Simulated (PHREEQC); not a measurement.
A made-up water analysis in mg/kgw, 50 °C, pH 3.36, pe 8.7: Na 80.7; K 1.81; Ca 80.8; Mg 102; Cl 71; S(6) as SO4 749; Sr 43; Cu(2) 0.287; Al 0.847; Mn(2) 2.25; N(5) as NO3 2.04.

Valence states are taken as typed.

Model: ion-association model, wateq4f.dat, run in PHREEQC.

This is a speciation only: nothing precipitates in the calculation.

Question: Estimate the ionic strength.

Answer: ionic strength 0.0220 mol/kgw.

Question: In which forms is Mg present?

Answer: Mg+2 60 %, MgSO4 40 % of the Mg.

The solution is supersaturated, for example in Celestite, so a real one may precipitate; this is no full list. Complexes and solids missing from the database can't appear. Constants without temperature data keep their 25 °C values here.
